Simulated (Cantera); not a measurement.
**Reactions in the system Cr-N-O**

Source: NASA polynomial tables (part measured, part estimated), evaluated in Cantera. Values are per mole of reaction as written; species without (g) are pure solids or liquids, kept so even where they would boil at 1 bar.

CrO₃(g) + 2 N₂(g) → CrN + 3 NO(g)

| T (K) | ΔH° (kJ) | ΔS° (J/K) | ΔG° (kJ) | log10 K |
|---|---|---|---|---|
| 748 | 455.7 | 34.1 | 430.3 | -30.05 |
| 798 | 456.3 | 34.7 | 428.5 | -28.05 |
| 848 | 456.8 | 35.4 | 426.8 | -26.29 |
| 898 | 457.3 | 36.0 | 425.0 | -24.72 |
| 948 | 457.9 | 36.6 | 423.2 | -23.32 |

2 Cr₂O₃ + 7 N(g) → 3 NO₂(g) + 4 CrN

| T (K) | ΔH° (kJ) | ΔS° (J/K) | ΔG° (kJ) | log10 K |
|---|---|---|---|---|
| 748 | -1427.7 | -411.4 | -1119.9 | 78.20 |
| 798 | -1429.5 | -413.9 | -1099.3 | 71.95 |
| 848 | -1431.3 | -416.0 | -1078.5 | 66.43 |
| 898 | -1433.0 | -417.9 | -1057.7 | 61.52 |
| 948 | -1434.5 | -419.6 | -1036.8 | 57.12 |
